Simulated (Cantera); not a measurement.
# FeS + H₂ (hydrogen reduction and annealing atmospheres)

Charge: 1 mol FeS, 92 mol H₂.

Equilibrium computed with Cantera from the NASA thermochemical tables; the gas is ideal and each condensed phase is pure. Candidate condensed phases: Fe, FeS, FeS₂, S; 8 gas species. Metal and sulfide melt together well below either melting point, which pure phases cannot show. Mutual solubility and eutectic melting of coexisting phases are not modelled. FeS: taken at fixed stoichiometry. Equilibrium is a limit: real reactors are often held back by kinetics, nucleation or transport.

Task: Map the stable condensed phases over T = 600, 700, 800, 900, 1000, 1100, 1200, 1300, 1400, 1500, 1600, 1700, 1800, 1900 °C and P in Pa = 10, 32, 100, 320, 1000, 3200, 10000, 32000, 100000, 320000, 1000000.

Result: 
```
T in °C \ P in Pa
              10      32     100     320    1000    3200   10000   32000  100000  320000 1000000
   1900        A       A       A       A       A       A       A       B       B       B       B
   1800        A       A       A       A       A       A       B       B       B       B       B
   1700        A       A       A       A       A       B       B       B       B       B       B
   1600        A       A       A       A       B       B       B       B       B       B       B
   1500        A       A       A       B       B       B       B       B       B       B       B
   1400        A       A       B       B       B       B       B       B       B       B       B
   1300        B       B       B       B       B       B       B       B       B       B       B
   1200        B       B       B       B       B       B       B       B       B       B       B
   1100        B       B       B       B       C       C       C       C       C       C       C
   1000        B       C       C       C       C       C       C       C       C       C       C
    900        C       C       C       C       C       C       C       C       C       C       C
    800        C       C       C       C       C       C       C       C       C       C       C
    700        C       C       C       C       C       C       C       C       C       C       C
    600        C       C       C       C       C       C       C       C       C       C       C
```
A: gas only; B: Fe; C: Fe + FeS.
